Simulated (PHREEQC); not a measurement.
PHREEQC input (ion-association model, wateq4f.dat):

```
SOLUTION 1
  temp 90
  units mol/kgw
  pH 7 charge
  S(6) 0.0011
  Mn(2) 0.0011
  As(5) 2.55e-05
END
```

Output (species under 1e-08 mol/kgw left out):

```
Initial solution 1.

-----------------------------Solution composition------------------------------

	Elements           Molality       Moles

	As(5)             2.550e-05   2.550e-05
	Mn(2)             1.100e-03   1.100e-03
	S(6)              1.100e-03   1.100e-03

----------------------------Description of solution----------------------------

                                       pH  =   4.752      Charge balance
                                       pe  =   4.000
                        Activity of water  =   1.000
                 Ionic strength (mol/kgw)  =   3.554e-03
                       Mass of water (kg)  =   1.000e+00
                 Total alkalinity (eq/kg)  =  -2.550e-05
                       Temperature (°C)  =  90.00
                  Electrical balance (eq)  =   5.327e-15
 Percent error, 100*(Cat-|An|)/(Cat+|An|)  =   0.00
                               Iterations  =   7
                                  Total H  = 1.110125e+02
                                  Total O  = 5.551072e+01

----------------------------Distribution of species----------------------------

                                               Log       Log       Log    mole V
   Species          Molality    Activity  Molality  Activity     Gamma  cm³/mol

   H+              1.896e-05   1.771e-05    -4.722    -4.752    -0.029      0.00
   OH-             2.259e-08   2.096e-08    -7.646    -7.679    -0.033     (0)
   H2O             5.551e+01   1.000e+00     1.744    -0.000     0.000     18.66
As(5)         2.550e-05
   H2AsO4-         2.521e-05   2.340e-05    -4.598    -4.631    -0.032     (0)
   HAsO4-2         1.553e-07   1.153e-07    -6.809    -6.938    -0.129     (0)
   H3AsO4          1.376e-07   1.378e-07    -6.861    -6.861     0.000     (0)
Mn(2)         1.100e-03
   Mn+2            8.854e-04   6.648e-04    -3.053    -3.177    -0.124     (0)
   MnSO4           2.146e-04   2.147e-04    -3.668    -3.668     0.000     (0)
   MnOH+           8.041e-08   7.475e-08    -7.095    -7.126    -0.032     (0)
S(6)          1.100e-03
   SO4-2           8.788e-04   6.562e-04    -3.056    -3.183    -0.127     (0)
   MnSO4           2.146e-04   2.147e-04    -3.668    -3.668     0.000     (0)
   HSO4-           6.662e-06   6.189e-06    -5.176    -5.208    -0.032     (0)

------------------------------Saturation indices-------------------------------

  Phase               SI** log IAP   log K(363 K,   1 atm)

  As2O5(cr)       -20.96    -13.72    7.24  As2O5
  Birnessite      -19.77     23.83   43.60  MnO2
  H2(g)           -17.50    -20.88   -3.38  H2
  H2O(g)           -0.13     -0.00    0.13  H2O
  Hausmannite     -11.34     36.48   47.83  Mn3O4
  Manganite       -10.26     15.08   25.34  MnOOH
  Mn3(AsO4)2:8H2O  -7.36    -36.06  -28.71  Mn3(AsO4)2:8H2O
  MnSO4            -7.00     -6.36    0.64  MnSO4
  Nsutite         -18.73     23.83   42.56  MnO2
  O2(g)           -30.28    -33.39   -3.11  O2
  Pyrochroite      -8.87      6.33   15.20  Mn(OH)2
  Pyrolusite       -9.01     23.83   32.84  MnO2

**For a gas, SI = log10(fugacity). Fugacity = pressure * phi / 1 atm.
  For ideal gases, phi = 1.
```

Precipitation was switched off in this run. Species that the database lacks are ignored. Away from 25 °C the constants follow the database's enthalpies or fits; those with neither stay at their 25 °C values. The database has no arsenate complexes of Mn. Rows of some solids may be left out of the saturation table. The pe isn't typed and stays at its default of 4, so the indices of metals, sulfur and redox gases mean little. Solids whose constants lack an enthalpy keep their 25 °C log K in the table.
